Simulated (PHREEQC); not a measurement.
Synthetic water in mg/kgw, 25 °C, pH 3.36, pe 8.7: Na 80.7; K 1.81; Ca 80.8; Mg 102; Cl 71; S(6) as SO4 749; Sr 43; Cu(2) 0.287; Al 0.847; Mn(2) 2.25; N(5) as NO3 2.04.

Valence states are taken as typed.

All values are PHREEQC results (ion-association model, wateq4f.dat), not measurements.

| quantity | before | after |
|---|---|---|
| ionic strength (mol/kgw) | 0.0242 | 0.0818 |
| SO4-2 (mol/kgw) | 0.00565 | 0.0191 |
| Mg+2 (mol/kgw) | 0.00295 | 0.00960 |
| Ca+2 (mol/kgw) | 0.00149 | 0.00498 |
| MgSO4 (mol/kgw) | 0.00124 | 0.00718 |
| CaSO4 (mol/kgw) | 0.000526 | 0.00307 |
| SI of Celestite (SrSO4) | +0.45 | +1.22 |
| SI of Gypsum (CaSO4:2H2O) | -1.00 | -0.23 |

**Question.** Name the change that produced these shifts.
(A) temperature from 25 to 50 °C at the same typed pH
(B) Ca from 80.8 to 40.4 mg/kgw
(C) all concentrations times 4 at the same typed pH

**Answer.** C, all concentrations times 4 at the same typed pH

Precipitation was switched off in this run. Some of these states are supersaturated (in Celestite, for instance).
